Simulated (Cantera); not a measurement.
Input (Python, Cantera):

```python
import numpy as np
import cantera as ct

gas = ct.Solution("gri30.yaml")
gas.TPX = 325, 29000, {'C2H4': 1, 'O2': 2, 'N2': 13.2}
inlet = ct.Reservoir(gas, clone=True)
gas.equilibrate("HP")  # start burning
reactor = ct.IdealGasConstPressureReactor(gas, energy="on", clone=False)
exhaust = ct.Reservoir(gas, clone=True)
tau = [0.07, 0.03, 0.013, 0.0055, 0.0023, 0.00099, 0.00042, 0.00018, 7.7e-05, 3.3e-05][0]
for a, b in ((inlet, reactor), (reactor, exhaust)):
    ct.MassFlowController(a, b, mdot=lambda t: reactor.mass / tau)
net = ct.ReactorNet([reactor])
show = ['C2H4', 'O2', 'N2O', 'CH2', 'OH', 'O']

rows = []
print(f"{'tau/s':>10s}{'T/K':>9s}" + "".join(f"{s:>11s}" for s in show))
for tau in [0.07, 0.03, 0.013, 0.0055, 0.0023, 0.00099, 0.00042, 0.00018, 7.7e-05, 3.3e-05]:
    net.initial_time = 0.0
    net.advance(30 * tau)
    before = gas.X
    net.advance(40 * tau)
    drift = np.max(np.abs(gas.X - before) / (gas.X + 1e-9))
    rows.append([gas.T, *gas[show].X, drift])
    print(f"{tau:10.3e}{gas.T:9.1f}" + "".join(f"{x:11.3e}" for x in gas[show].X))
```

Result:

```
     tau/s      T/K       C2H4         O2        N2O        CH2         OH          O
 7.000e-02   1654.4  3.503e-05  2.913e-04  1.215e-08  1.667e-06  2.278e-04  1.505e-05
 3.000e-02   1648.0  6.880e-05  5.535e-04  1.514e-08  2.975e-06  2.779e-04  2.493e-05
 1.300e-02   1638.2  1.397e-04  1.080e-03  1.758e-08  5.276e-06  3.314e-04  4.155e-05
 5.500e-03   1619.7  3.030e-04  2.246e-03  1.874e-08  9.354e-06  3.914e-04  7.334e-05
 2.300e-03   1578.1  7.469e-04  5.226e-03  1.611e-08  1.607e-05  4.377e-04  1.323e-04
 9.900e-04    325.0  6.173e-02  1.235e-01 -1.179e-22  1.852e-33  2.002e-29 -2.045e-31
 4.200e-04    325.0  6.173e-02  1.235e-01 -3.604e-26  4.689e-36 -1.269e-32 -2.040e-34
 1.800e-04    325.0  6.173e-02  1.235e-01 -2.277e-27 -9.238e-38 -8.581e-34 -1.035e-35
 7.700e-05    325.0  6.173e-02  1.235e-01 -1.438e-28 -1.213e-38 -5.647e-35 -8.214e-37
 3.300e-05    325.0  6.173e-02  1.235e-01 -9.084e-30 -1.009e-39 -3.402e-36  6.056e-38
```

Detailed kinetics in Cantera: GRI-Mech 3.0 (53 species, 325 reactions). GRI-Mech 3.0 was tuned for natural gas; its chemistry of ethylene as a main component is partial and can be far from experiment.
